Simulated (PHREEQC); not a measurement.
A solution holds 1.4 mol NaCl, 0.064 mol KCl and 0.23 mol MgCl2 per kg of water, at 50 °C. Closed to the air; pH follows from the charge balance.

Model: Pitzer model, pitzer.dat, run in PHREEQC.

Task: Give the saturation index SI = log(IAP/K) of Halite (NaCl), Bischofite (MgCl2:6H2O), before anything precipitates. Which could form?

Result: Halite -1.52; Bischofite -5.46. All of them are undersaturated.

Away from 25 °C the constants follow the database's enthalpies or fits; those with neither stay at their 25 °C values.
